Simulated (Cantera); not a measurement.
Cantera run:

```python
import numpy as np
import cantera as ct

gas_names = [...]  # 136 gases of nasa_gas.yaml made of C, H, N, O
cond_names = """
    C(gr) C6H6(L) C7H8(L) C8H18(L),n-octa H2O(s) H2O(L)
""".split()


# ... load() reads the species with a 1 bar reference pressure and builds the phases ...
atoms = {
    'C2H5OH': {'C': 2, 'H': 6, 'O': 1},
    'CO2': {'C': 1, 'O': 2},
    'N2': {'N': 2},
    'NH3': {'N': 1, 'H': 3},
}
top_T = {'C(gr)': 4500}  # K; cautious upper limits of use, not melting points


# ... equilibrate(T, P, feed) seeds the gas with the atoms and calls Mixture.equilibrate('TP', solver="vcs", rtol=1e-11, max_steps=5000) ...
results = []
feed = {'C2H5OH': 1, 'CO2': 0.89, 'N2': 12, 'NH3': 2.3}  # mol
T = 673  # K
P = 13332.2  # Pa
mix = equilibrate(T, P, feed)
results.append((T, P, feed, dict(zip(mix.species_names, mix.species_moles))))
x = sorted(zip(gas.X, gas.species_names), reverse=True)
print(f"T = {T:g} K  P = {P:g} Pa  gas = {mix.phase_moles(0):.4g} mol")
print("   x: " + "  ".join(f"{s} {v:.3e}" for v, s in x if v > 1e-05))
print("   condensed (mol): " + ("  ".join(f"{mix.phase(i).name} {mix.phase_moles(i):.4g}"
      for i in range(1, mix.n_phases) if mix.phase_moles(i) > 1e-12) or "none"))
```

Output:

```
T = 673 K  P = 13332.2 Pa  gas = 19.28 mol
   x: N2 6.822e-01  H2 1.529e-01  H2O 8.640e-02  CH4 4.758e-02  CO2 2.696e-02  CO 3.900e-03  NH3 8.861e-05
   condensed (mol): C(gr) 1.378
```

Method: chemical equilibrium by Gibbs-energy minimisation in Cantera with the NASA 1993 tables (ideal gas, pure condensed phases).
